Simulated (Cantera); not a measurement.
Standard-state values (1 bar) from the NASA 1993 polynomials, evaluated with Cantera. Values are per mole of reaction as written; species without (g) are pure solids or liquids, kept so even where they would boil at 1 bar.

N2O(g) + Sr = SrO + N2(g), with ΔH° = -673.6 kJ and ΔS° = -27.8 J/K at 300 K.

Task: How far is the shortcut ΔG° ≈ ΔH°(300 K) − T·ΔS°(300 K) from the full temperature-dependent value at 1323, 1423, 1523, 1623, 1723, 1823 K?

Result: 
```json
[
 {"T (K)": "1323", "shortcut (kJ)": "-636.8", "full (kJ)": "-639.2", "difference (kJ)": "2.4", "difference in log10 K": "-0.09", "condensed phases": "Sr(l), SrO(s)"},
 {"T (K)": "1423", "shortcut (kJ)": "-634.1", "full (kJ)": "-636.2", "difference (kJ)": "2.1", "difference in log10 K": "-0.08", "condensed phases": "Sr(l), SrO(s)"},
 {"T (K)": "1523", "shortcut (kJ)": "-631.3", "full (kJ)": "-633.1", "difference (kJ)": "1.8", "difference in log10 K": "-0.06", "condensed phases": "Sr(l), SrO(s)"},
 {"T (K)": "1623", "shortcut (kJ)": "-628.5", "full (kJ)": "-630.0", "difference (kJ)": "1.5", "difference in log10 K": "-0.05", "condensed phases": "Sr(l), SrO(s)"},
 {"T (K)": "1723", "shortcut (kJ)": "-625.7", "full (kJ)": "-626.8", "difference (kJ)": "1.1", "difference in log10 K": "-0.03", "condensed phases": "Sr(l), SrO(s)"},
 {"T (K)": "1823", "shortcut (kJ)": "-622.9", "full (kJ)": "-623.7", "difference (kJ)": "0.8", "difference in log10 K": "-0.02", "condensed phases": "Sr(l), SrO(s)"}
]
```
The shortcut ignores heat capacities and the phase changes listed.
